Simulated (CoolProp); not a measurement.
Vapour-liquid equilibrium of R125 (1) + CF3OCH3 (HFE-143m) (2) at 9.31 bar; x and y are mole fractions of (1).

Computed with CoolProp (multi-fluid Helmholtz-energy mixture model, Lemmon 2005 and Akasaka 2012; pair parameters Bell 2016).

```tsv
x	bubble temperature, mixture model (K)	bubble temperature, Raoult's law (K)	y, mixture model	y, Raoult's law
0.05	313.7	313.3	0.086	0.108
0.2	308.0	306.8	0.317	0.369
0.35	302.6	301.2	0.509	0.562
0.5	297.6	296.4	0.664	0.707
0.65	293.1	292.2	0.790	0.819
0.8	288.9	288.4	0.891	0.908
0.95	285.2	285.0	0.975	0.979
```

The largest gap from Raoult's law is +1.4 K in bubble temperature, at x = 0.35. No azeotrope shows between x = 0.05 and 0.95.

Pair parameters are fitted to limited data, so mixtures are less certain than the pure fluids.
